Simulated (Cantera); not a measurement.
A closed system holds: 1 mol SiO2, 1.8 mol CH4, a varied amount of H2, equilibrated at 0.210 bar.

Method: chemical equilibrium by Gibbs-energy minimisation in Cantera with the NASA 1993 tables (ideal gas, pure condensed phases). Candidate condensed phases: C, C6H6, C7H8, C8H18, H2O, Si, SiC, SiO2; 123 gas species. Mutual solubility and eutectic melting of coexisting phases are not modelled. The tables hold silica as quartz up to 1696 K and as liquid above; real silica turns to tridymite and cristobalite and melts near 1996 K. The numbers say what is thermodynamically allowed, not how fast it happens.

Task: What condenses at these points (T in K, n(H2) in mol): (1498, 1.6); (1798, 1.2); (1648, 2.5); (1798, 0.76); (1598, 3.8); (1248, 4.7)?

Result: 
```
T (K)  n(H2) in mol  condensed phases  Si condensed (%)
-----  ------------  ----------------  ----------------
1498            1.6    C + SiC + SiO2              99.9
1798            1.2               SiC              40.0
1648            2.5        SiC + SiO2              95.9
1798           0.76        SiC + SiO2              44.2
1598            3.8        SiC + SiO2              98.3
1248            4.7    C + SiC + SiO2             100.0
```
